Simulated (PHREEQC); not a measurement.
PHREEQC input (ion-association model, wateq4f.dat):

```
SOLUTION 1
  temp 75
  units mmol/kgw
  pH 7 charge
  Cl 4.616
  Ca 0.058
  S(6) 31
  Mn(2) 31
  Li 2
END
```

Output (species under 1e-10 mol/kgw left out):

```
Initial solution 1.

-----------------------------Solution composition------------------------------

	Elements           Molality       Moles

	Ca                5.800e-05   5.800e-05
	Cl                4.616e-03   4.616e-03
	Li                2.000e-03   2.000e-03
	Mn(2)             3.100e-02   3.100e-02
	S(6)              3.100e-02   3.100e-02

----------------------------Description of solution----------------------------

                                       pH  =   3.168      Charge balance
                                       pe  =   4.000
                        Activity of water  =   0.999
                 Ionic strength (mol/kgw)  =   6.533e-02
                       Mass of water (kg)  =   1.000e+00
                 Total alkalinity (eq/kg)  =  -2.500e-03
                       Temperature (°C)  =  75.00
                  Electrical balance (eq)  =   5.110e-15
 Percent error, 100*(Cat-|An|)/(Cat+|An|)  =   0.00
                               Iterations  =  10
                                  Total H  = 1.110149e+02
                                  Total O  = 5.563022e+01

----------------------------Distribution of species----------------------------

                                               Log       Log       Log    mole V
   Species          Molality    Activity  Molality  Activity     Gamma  cm³/mol

   H+              8.186e-04   6.789e-04    -3.087    -3.168    -0.081      0.00
   OH-             3.707e-10   2.872e-10    -9.431    -9.542    -0.111     (0)
   H2O             5.551e+01   9.991e-01     1.744    -0.000     0.000     18.48
Ca            5.800e-05
   Ca+2            3.457e-05   1.400e-05    -4.461    -4.854    -0.393     (0)
   CaSO4           2.315e-05   2.350e-05    -4.636    -4.629     0.007     (0)
   CaHSO4+         2.829e-07   2.227e-07    -6.548    -6.652    -0.104     (0)
Cl            4.616e-03
   Cl-             4.496e-03   3.491e-03    -2.347    -2.457    -0.110     (0)
   MnCl+           1.195e-04   9.473e-05    -3.923    -4.024    -0.101     (0)
   MnCl2           1.422e-07   1.444e-07    -6.847    -6.841     0.007     (0)
   MnCl3-          1.751e-10   1.388e-10    -9.757    -9.858    -0.101     (0)
Li            2.000e-03
   Li+             1.951e-03   1.568e-03    -2.710    -2.805    -0.095     (0)
   LiSO4-          4.867e-05   3.858e-05    -4.313    -4.414    -0.101     (0)
Mn(2)         3.100e-02
   Mn+2            1.599e-02   6.660e-03    -1.796    -2.177    -0.380     (0)
   MnSO4           1.489e-02   1.511e-02    -1.827    -1.821     0.007     (0)
   MnCl+           1.195e-04   9.473e-05    -3.923    -4.024    -0.101     (0)
   MnCl2           1.422e-07   1.444e-07    -6.847    -6.841     0.007     (0)
   MnOH+           1.042e-08   8.263e-09    -7.982    -8.083    -0.101     (0)
   MnCl3-          1.751e-10   1.388e-10    -9.757    -9.858    -0.101     (0)
S(6)          3.100e-02
   MnSO4           1.489e-02   1.511e-02    -1.827    -1.821     0.007     (0)
   SO4-2           1.436e-02   5.638e-03    -1.843    -2.249    -0.406     (0)
   HSO4-           1.681e-03   1.323e-03    -2.774    -2.878    -0.104     (0)
   LiSO4-          4.867e-05   3.858e-05    -4.313    -4.414    -0.101     (0)
   CaSO4           2.315e-05   2.350e-05    -4.636    -4.629     0.007     (0)
   CaHSO4+         2.829e-07   2.227e-07    -6.548    -6.652    -0.104     (0)

------------------------------Saturation indices-------------------------------

  Phase               SI** log IAP   log K(348 K,   1 atm)

  Birnessite      -25.11     18.50   43.60  MnO2
  Gypsum           -2.39     -7.10   -4.72  CaSO4:2H2O
  H2(g)           -14.34    -17.67   -3.34  H2
  H2O(g)           -0.40     -0.00    0.40  H2O
  Hausmannite     -23.62     26.81   50.44  Mn3O4
  Manganite       -14.01     11.33   25.34  MnOOH
  MnCl2:4H2O      -11.63     -7.09    4.54  MnCl2:4H2O
  MnSO4            -5.46     -4.43    1.04  MnSO4
  Nsutite         -24.07     18.50   42.56  MnO2
  O2(g)           -40.12    -43.22   -3.10  O2
  Portlandite     -18.05      1.48   19.54  Ca(OH)2
  Pyrochroite     -11.04      4.16   15.20  Mn(OH)2
  Pyrolusite      -16.03     18.50   34.53  MnO2

**For a gas, SI = log10(fugacity). Fugacity = pressure * phi / 1 atm.
  For ideal gases, phi = 1.
```

Precipitation was switched off in this run. Away from 25 °C the constants follow the database's enthalpies or fits; those with neither stay at their 25 °C values. Rows of some solids may be left out of the saturation table. The pe isn't typed and stays at its default of 4, so the indices of metals, sulfur and redox gases mean little. Solids whose constants lack an enthalpy keep their 25 °C log K in the table.
